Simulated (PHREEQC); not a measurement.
Part of a PHREEQC output (ion-association model, phreeqc.dat) (species under 1e-09 mol/kgw left out):

```
Initial solution 1.

-----------------------------Solution composition------------------------------

	Elements           Molality       Moles

	Ba                1.925e-06   1.925e-06
	Ca                2.673e-03   2.673e-03
	Cl                2.494e-03   2.494e-03
	Cu(2)             4.649e-05   4.649e-05
	K                 1.068e-04   1.068e-04
	Li                5.859e-05   5.859e-05
	Mg                1.104e-04   1.104e-04
	Na                5.251e-03   5.251e-03  Charge balance
	S(6)              1.178e-02   1.178e-02
	Zn                1.276e-06   1.276e-06

----------------------------Description of solution----------------------------

                                       pH  =   2.020
                                       pe  =  12.200
    Specific Conductance (µS/cm,  25°C)  = 5082
                        Density (g/cm³)  =   0.99824
                               Volume (L)  =   1.00324
                        Activity of water  =   0.999
                 Ionic strength (mol/kgw)  =   2.934e-02
                       Mass of water (kg)  =   1.000e+00
                 Total alkalinity (eq/kg)  =  -1.497e-02
                       Temperature (°C)  =  25.00
                  Electrical balance (eq)  =   7.847e-18
 Percent error, 100*(Cat-|An|)/(Cat+|An|)  =   0.00
                               Iterations  =   7
                                  Total H  = 1.110274e+02
                                  Total O  = 5.555333e+01

----------------------------Distribution of species----------------------------

                                               Log       Log       Log    mole V
   Species          Molality    Activity  Molality  Activity     Gamma  cm³/mol

   H+              1.091e-02   9.550e-03    -1.962    -2.020    -0.058      0.00
   H2O             5.551e+01   9.994e-01     1.744    -0.000     0.000     18.07
Ba            1.925e-06
   Ba+2            9.835e-07   5.152e-07    -6.007    -6.288    -0.281    -12.33
   BaSO4           9.414e-07   9.478e-07    -6.026    -6.023     0.003     (0)
Ca            2.673e-03
   Ca+2            1.943e-03   1.049e-03    -2.712    -2.979    -0.268    -17.74
   CaSO4           6.798e-04   6.844e-04    -3.168    -3.165     0.003      7.50
   CaHSO4+         5.049e-05   4.296e-05    -4.297    -4.367    -0.070     (0)
Cl            2.494e-03
   Cl-             2.494e-03   2.113e-03    -2.603    -2.675    -0.072     18.21
   CuCl+           1.209e-07   1.026e-07    -6.917    -6.989    -0.071      0.77
   ZnCl+           3.071e-09   2.606e-09    -8.513    -8.584    -0.071    -13.90
Cu(2)         4.649e-05
   Cu+2            3.293e-05   1.805e-05    -4.482    -4.744    -0.261    -26.23
   CuSO4           1.343e-05   1.352e-05    -4.872    -4.869     0.003     13.09
   CuCl+           1.209e-07   1.026e-07    -6.917    -6.989    -0.071      0.77
K             1.068e-04
   K+              1.041e-04   8.812e-05    -3.982    -4.055    -0.073      9.13
   KSO4-           2.652e-06   2.273e-06    -5.576    -5.643    -0.067     34.24
Li            5.859e-05
   Li+             5.766e-05   4.961e-05    -4.239    -4.304    -0.065     -1.28
   LiSO4-          9.299e-07   7.948e-07    -6.032    -6.100    -0.068     (0)
Mg            1.104e-04
   Mg+2            7.516e-05   4.121e-05    -4.124    -4.385    -0.261    -21.43
   MgSO4           3.522e-05   3.546e-05    -4.453    -4.450     0.003      5.84
Na            5.251e-03
   Na+             5.156e-03   4.402e-03    -2.288    -2.356    -0.069     -1.28
   NaSO4-          9.449e-05   8.098e-05    -4.025    -4.092    -0.067     14.97
S(6)          1.178e-02
   SO4-2           6.896e-03   3.670e-03    -2.161    -2.435    -0.274     15.04
   HSO4-           4.005e-03   3.408e-03    -2.397    -2.468    -0.070     40.41
   CaSO4           6.798e-04   6.844e-04    -3.168    -3.165     0.003      7.50
   NaSO4-          9.449e-05   8.098e-05    -4.025    -4.092    -0.067     14.97
   CaHSO4+         5.049e-05   4.296e-05    -4.297    -4.367    -0.070     (0)
   MgSO4           3.522e-05   3.546e-05    -4.453    -4.450     0.003      5.84
   CuSO4           1.343e-05   1.352e-05    -4.872    -4.869     0.003     13.09
   KSO4-           2.652e-06   2.273e-06    -5.576    -5.643    -0.067     34.24
   BaSO4           9.414e-07   9.478e-07    -6.026    -6.023     0.003     (0)
   LiSO4-          9.299e-07   7.948e-07    -6.032    -6.100    -0.068     (0)
   ZnSO4           3.917e-07   3.944e-07    -6.407    -6.404     0.003     21.71
   Zn(SO4)2-2      2.244e-08   1.177e-08    -7.649    -7.929    -0.280    -12.40
Zn            1.276e-06
   Zn+2            8.588e-07   4.583e-07    -6.066    -6.339    -0.273    -24.97
   ZnSO4           3.917e-07   3.944e-07    -6.407    -6.404     0.003     21.71
   Zn(SO4)2-2      2.244e-08   1.177e-08    -7.649    -7.929    -0.280    -12.40
   ZnCl+           3.071e-09   2.606e-09    -8.513    -8.584    -0.071    -13.90

------------------------------Saturation indices-------------------------------

  Phase               SI** log IAP   log K(298 K,   1 atm)

  Barite            1.12     -8.72   -9.84  BaSO4
  Gypsum           -0.83     -5.42   -4.58  CaSO4:2H2O
  H2(g)           -28.49    -31.59   -3.10  H2
  H2O(g)           -1.50     -0.00    1.50  H2O
  Halite           -6.60     -5.03    1.57  NaCl
  O2(g)           -26.31    -29.20   -2.89  O2
  Sylvite          -7.63     -6.73    0.90  KCl
  Zn(OH)2(e)      -13.80     -2.30   11.50  Zn(OH)2

**For a gas, SI = log10(fugacity). Fugacity = pressure * phi / 1 atm.
  For ideal gases, phi = 1.
```

Task: What share of the K does its main species hold, and what mean charge does dissolved K carry?

Result: K+ holds 98 % of the K; over all its species the charge per K is 0.95.

Precipitation was switched off in this run. Examples of supersaturated solids here: Barite. Others may be too. Rows of some solids may be left out of the saturation table.
